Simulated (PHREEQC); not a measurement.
# Acid mine or pickling water

Synthetic water in mg/L, 25 °C, pH 3.87, pe 12.1: Na 85.1; K 74.1; Ca 308; Mg 93.6; Cl 198; S(6) as SO4 1060; Cu(2) 0.486; Sr 29.5.

Valence states are taken as typed.

Equilibrium calculation in PHREEQC: ion-association model, wateq4f.dat.

Each row changes one thing in this solution. This is a speciation only: nothing precipitates in the calculation.

```json
[
 {"case": "as made", "ionic strength (mol/kgw)": "0.0377", "SO4-2 (mol/kgw)": "0.00749", "Ca+2 (mol/kgw)": "0.00560", "Mg+2 (mol/kgw)": "0.00266", "CaSO4 (mol/kgw)": "0.00210", "MgSO4 (mol/kgw)": "0.00120", "SI of Gypsum (CaSO4:2H2O)": "-0.39", "SI of Halite (NaCl)": "-6.43"},
 {"case": "Cl from 198 to 594 mg/L", "ionic strength (mol/kgw)": "0.0439", "SO4-2 (mol/kgw)": "0.00764", "Ca+2 (mol/kgw)": "0.00569", "Mg+2 (mol/kgw)": "___", "CaSO4 (mol/kgw)": "0.00201", "MgSO4 (mol/kgw)": "0.00115", "SI of Gypsum (CaSO4:2H2O)": "-0.41", "SI of Halite (NaCl)": "-5.96"},
 {"case": "Ca from 308 to 616 mg/L", "ionic strength (mol/kgw)": "0.0490", "SO4-2 (mol/kgw)": "0.00647", "Ca+2 (mol/kgw)": "0.0120", "Mg+2 (mol/kgw)": "0.00288", "CaSO4 (mol/kgw)": "0.00339", "MgSO4 (mol/kgw)": "0.000977", "SI of Gypsum (CaSO4:2H2O)": "-0.18", "SI of Halite (NaCl)": "-6.44"},
 {"case": "temperature from 25 to 75 °C at the same typed pH", "ionic strength (mol/kgw)": "0.0332", "SO4-2 (mol/kgw)": "0.00628", "Ca+2 (mol/kgw)": "0.00534", "Mg+2 (mol/kgw)": "___", "CaSO4 (mol/kgw)": "___", "MgSO4 (mol/kgw)": "0.00199", "SI of Gypsum (CaSO4:2H2O)": "-0.38", "SI of Halite (NaCl)": "-6.53"}
]
```

**Question.** Fill in the missing entries.

**Answer.** 
- Cl from 198 to 594 mg/L, Mg+2 (mol/kgw): 0.00271
- temperature from 25 to 75 °C at the same typed pH, Mg+2 (mol/kgw): 0.00187
- temperature from 25 to 75 °C at the same typed pH, CaSO4 (mol/kgw): 0.00235

Some of these states are supersaturated (in Celestite, for instance). At this temperature some constants are extrapolated from 25 °C, and those without enthalpy data are left unchanged.
